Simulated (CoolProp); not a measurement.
n-dodecane at 601.89 K and 2.17 MPa flows at 1.8 m/s in a round tube of 12.7 mm bore and 1.5 µm roughness, fully developed (64/Re and Nu = 3.66 if laminar; Colebrook and Gnielinski if turbulent). Each further row changes one setting.

Values from CoolProp's reference Helmholtz-energy equation of state, Lemmon 2004. It is a short technical equation, of lower accuracy than the large ones.

```tsv
case	Reynolds number	Darcy friction factor	pressure drop (Pa/m)	heat-transfer coefficient (W/(m² K))	mass flow (kg/h)
as stated	130000	0.0178	1080	3530	391
velocity 3.6 m/s	260000	0.0159	3870	6500	782
diameter 25.4 mm	260000	0.0154	468	3170	1560
```

Viscosity comes from a separate model (Huber 2004). Thermal conductivity comes from a separate model (Huber 2004).
